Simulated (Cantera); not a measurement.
Predominance diagram of Li at 677 °C against the partial pressures of O2 and H2O (log10, bar). Standard-state values (1 bar) from the NASA 1993 polynomials, evaluated with Cantera. Candidates: Li(l), LiH(s), LiOH(l), Li2O(s). Only these pure phases compete in this equilibrium. Not in the tables: the peroxide.

```
log p(H2O) \ log p(O2)
        columns: -43, -41.1, -39.3, -37.4, -35.5, -33.7, -31.8, -29.9, -28, -26.2, -24.3, -22.4, -20.6, -18.7, -16.8, -15, -13.1, -11.2, -9.3, -7.5, -5.6, -3.7, -1.9, 0
      0  A A A A A A A A A A A B B B B B B B B B B B B B
   -2.3  A A A A A A A A C C C C C C C C C C C C C C C C
   -4.5  A A A A A A C C C C C C C C C C C C C C C C C C
   -6.8  A A A A C C C C C C C C C C C C C C C C C C C C
   -9.1  A C C C C C C C C C C C C C C C C C C C C C C C
  -11.4  C C C C C C C C C C C C C C C C C C C C C C C C
  -13.6  C C C C C C C C C C C C C C C C C C C C C C C C
  -15.9  C C C C C C C C C C C C C C C C C C C C C C C C
  -18.2  C C C C C C C C C C C C C C C C C C C C C C C C
  -20.5  C C C C C C C C C C C C C C C C C C C C C C C C
  -22.7  C C C C C C C C C C C C C C C C C C C C C C C C
    -25  C C C C C C C C C C C C C C C C C C C C C C C C
```

A: out of reach (another gas would pass 10 bar, or a non-metal would condense); B: LiOH(l); C: Li2O(s).
